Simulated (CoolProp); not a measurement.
A single-stage vapour-compression cycle with the fluid: evaporating at 237.15 K (dew point), condensing at 274.15 K (bubble point), superheat 10 K, subcooling 0 K, compressor efficiency 0.75, no pressure losses. The same conditions are run with several fluids, on thermodynamics alone (safety and materials aside).

The numbers come from the reference Helmholtz-energy equation of state of each fluid (R142b: Lemmon 2006; chlorine: Thol 2021; isobutene: Lemmon 2005; R1123: Akasaka 2020; fluoroethane (R161): Wu 2012; nitrous oxide: Lemmon 2006) in CoolProp.

| fluid | cooling COP | pressure ratio | discharge temperature (K) | refrigerating effect (kJ/kg) | volumetric capacity (kJ/m³) |
|---|---|---|---|---|---|
| R142b | 4.22 | 5.09 | 309.3 | 200 | 293 |
| chlorine | 4.03 | 4.11 | 382.0 | 258 | 841 |
| isobutene | 4.23 | 4.95 | 304.9 | 351 | 269 |
| R1123 | 3.92 | 3.51 | 307.3 | 162 | 2210 |
| fluoroethane (R161) | 4.13 | 4.15 | 324.3 | 359 | 942 |
| nitrous oxide | 3.60 | 2.97 | 335.1 | 241 | 6300 |
